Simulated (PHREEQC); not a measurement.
Part of a PHREEQC output (ion-association model, phreeqc.dat) (species under 1e-09 mol/kgw left out):

```
Initial solution 1.

-----------------------------Solution composition------------------------------

	Elements           Molality       Moles

	F                 5.814e-02   5.814e-02
	N(-3)             3.800e-04   3.800e-04
	P                 1.200e-03   1.200e-03
	Si                1.900e-04   1.900e-04

----------------------------Description of solution----------------------------

                                       pH  =   2.337      Charge balance
                                       pe  =   4.000
    Specific Conductance (µS/cm,  68°C)  = 4009
                        Density (g/cm³)  =   0.97940
                               Volume (L)  =   1.02235
                        Activity of water  =   0.999
                 Ionic strength (mol/kgw)  =   5.547e-03
                       Mass of water (kg)  =   1.000e+00
                 Total alkalinity (eq/kg)  =  -5.896e-02
                       Temperature (°C)  =  68.00
                  Electrical balance (eq)  =  -2.777e-13
 Percent error, 100*(Cat-|An|)/(Cat+|An|)  =  -0.00
                               Iterations  =   9
                                  Total H  = 1.110746e+02
                                  Total O  = 5.551102e+01

----------------------------Distribution of species----------------------------

                                               Log       Log       Log    mole V
   Species          Molality    Activity  Molality  Activity     Gamma  cm³/mol

   H+              4.977e-03   4.605e-03    -2.303    -2.337    -0.034      0.00
   H2O             5.551e+01   9.989e-01     1.744    -0.000     0.000     18.40
F             5.814e-02
   HF              5.182e-02   5.189e-02    -1.285    -1.285     0.001     13.71
   F-              3.560e-03   3.262e-03    -2.449    -2.487    -0.038     -2.04
   HF2-            8.093e-04   7.422e-04    -3.092    -3.130    -0.038     22.57
   SiF6-2          1.900e-04   1.354e-04    -3.721    -3.868    -0.147     42.83
N(-3)         3.800e-04
   NH4+            3.800e-04   3.474e-04    -3.420    -3.459    -0.039     18.19
P             1.200e-03
   H2PO4-          6.077e-04   5.588e-04    -3.216    -3.253    -0.036     31.93
   H3PO4           5.923e-04   5.930e-04    -3.227    -3.227     0.001     48.85
   HPO4-2          1.305e-08   9.300e-09    -7.884    -8.032    -0.147      4.20
Si            1.900e-04
   SiF6-2          1.900e-04   1.354e-04    -3.721    -3.868    -0.147     42.83
   H4SiO4          5.222e-09   5.229e-09    -8.282    -8.282     0.001     49.77

------------------------------Saturation indices-------------------------------

  Phase               SI** log IAP   log K(341 K,   1 atm)

  Chalcedony       -5.17     -8.28   -3.12  SiO2
  H2(g)           -12.85    -15.99   -3.14  H2
  H2O(g)           -0.55     -0.00    0.55  H2O
  NH3(g)          -10.25     -9.22    1.03  NH3
  O2(g)           -45.20    -48.28   -3.08  O2
  Quartz           -4.85     -8.28   -3.43  SiO2
  SiO2(a)          -5.88     -8.28   -2.40  SiO2

**For a gas, SI = log10(fugacity). Fugacity = pressure * phi / 1 atm.
  For ideal gases, phi = 1.
```

### Question
What share of the P does its main species hold, and what mean charge does dissolved P carry?

### Answer
H2PO4- holds 51 % of the P; over all its species the charge per P is -0.51.

Precipitation was switched off in this run. At this temperature some constants are extrapolated from 25 °C, and those without enthalpy data are left unchanged. SiF6-2 is the database's only silicon fluoride. Rows of some solids may be left out of the saturation table. The pe isn't typed and stays at its default of 4, so the indices of metals, sulfur and redox gases mean little. The printed conductance leaves out ions that have no diffusion coefficient in the database. Solids whose constants lack an enthalpy keep their 25 °C log K in the table.
